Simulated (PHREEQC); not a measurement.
PHREEQC input (ion-association model, phreeqc.dat):

```
SOLUTION 1
  temp 60
  units mmol/kgw
  pH 7 charge
  P 1
  K 1
  Cl 36
  Si 0.00033
END
```

Output (species under 1e-08 mol/kgw left out):

```
Initial solution 1.

-----------------------------Solution composition------------------------------

	Elements           Molality       Moles

	Cl                3.600e-02   3.600e-02
	K                 1.000e-03   1.000e-03
	P                 1.000e-03   1.000e-03
	Si                3.300e-07   3.300e-07

----------------------------Description of solution----------------------------

                                       pH  =   1.520      Charge balance
                                       pe  =   4.000
    Specific Conductance (µS/cm,  60°C)  = 25351
                        Density (g/cm³)  =   0.98392
                               Volume (L)  =   1.01781
                        Activity of water  =   0.999
                 Ionic strength (mol/kgw)  =   3.616e-02
                       Mass of water (kg)  =   1.000e+00
                 Total alkalinity (eq/kg)  =  -3.600e-02
                       Temperature (°C)  =  60.00
                  Electrical balance (eq)  =  -9.803e-16
 Percent error, 100*(Cat-|An|)/(Cat+|An|)  =  -0.00
                               Iterations  =  10
                                  Total H  = 1.110504e+02
                                  Total O  = 5.551022e+01

----------------------------Distribution of species----------------------------

                                               Log       Log       Log    mole V
   Species          Molality    Activity  Molality  Activity     Gamma  cm³/mol

   H+              3.516e-02   3.020e-02    -1.454    -1.520    -0.066      0.00
   H2O             5.551e+01   9.988e-01     1.744    -0.001     0.000     18.32
Cl            3.600e-02
   Cl-             3.600e-02   2.969e-02    -1.444    -1.527    -0.084     18.26
K             1.000e-03
   K+              1.000e-03   8.235e-04    -3.000    -3.084    -0.084      9.90
P             1.000e-03
   H3PO4           8.428e-04   8.499e-04    -3.074    -3.071     0.004     48.67
   H2PO4-          1.572e-04   1.316e-04    -3.804    -3.881    -0.077     32.44
Si            3.300e-07
   H4SiO4          3.300e-07   3.328e-07    -6.481    -6.478     0.004     50.07

------------------------------Saturation indices-------------------------------

  Phase               SI** log IAP   log K(333 K,   1 atm)

  Chalcedony       -3.29     -6.48   -3.19  SiO2
  H2(g)           -11.19    -14.33   -3.14  H2
  H2O(g)           -0.71     -0.00    0.71  H2O
  O2(g)           -50.56    -53.62   -3.06  O2
  Quartz           -2.96     -6.48   -3.52  SiO2
  SiO2(a)          -4.02     -6.48   -2.45  SiO2
  Sylvite          -5.67     -4.61    1.06  KCl

**For a gas, SI = log10(fugacity). Fugacity = pressure * phi / 1 atm.
  For ideal gases, phi = 1.
```

This is a speciation only: nothing precipitates in the calculation. Away from 25 °C the constants follow the database's enthalpies or fits; those with neither stay at their 25 °C values. Rows of some solids may be left out of the saturation table. The pe isn't typed and stays at its default of 4, so the indices of metals, sulfur and redox gases mean little. Solids whose constants lack an enthalpy keep their 25 °C log K in the table.
